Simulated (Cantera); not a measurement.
Input: 1 mol Si, a varied amount of CO₂, 560 mol N₂, 0.025 mol H₂O, held at 101000 Pa.

Cantera equilibrium calculation (NASA polynomials, part measured and part estimated; ideal gas, pure solids and liquids). Candidate condensed phases: C, C₆H₆, C₇H₈, C₈H₁₈, H₂O, Si, SiC, SiO₂, Si₂N₂O, Si₃N₄; 151 gas species. N₂ is the only nitrogen source here; it is nearly inert below about 1500 K, so the nitride shown seldom forms there in practice. Mutual solubility and eutectic melting of coexisting phases are not modelled. The tables hold silica as quartz up to 1696 K and as liquid above; real silica turns to tridymite and cristobalite and melts near 1996 K. Gases not in the tables: Si(OH)₄. Kinetics and transport are ignored.

What condenses at these points (T in °C, n(CO₂) in mol): (1850, 0.45); (1700, 0.11); (1850, 0.78); (2000, 0.32); (1550, 0.13); (1850, 0.18); (2000, 0.45); (950, 0.78)?


| T (°C) | n(CO₂) in mol | condensed phases | Si condensed (%) |
|---|---|---|---|
| 1850 | 0.45 | SiC + Si₃N₄ | 37.3 |
| 1700 | 0.11 | Si₃N₄ | 85.7 |
| 1850 | 0.78 | SiC | 2.7 |
| 2000 | 0.32 | gas only | 0.0 |
| 1550 | 0.13 | Si₂N₂O + Si₃N₄ | 94.0 |
| 1850 | 0.18 | Si₃N₄ | 65.4 |
| 2000 | 0.45 | gas only | 0.0 |
| 950 | 0.78 | SiO₂ + Si₂N₂O | 100.0 |
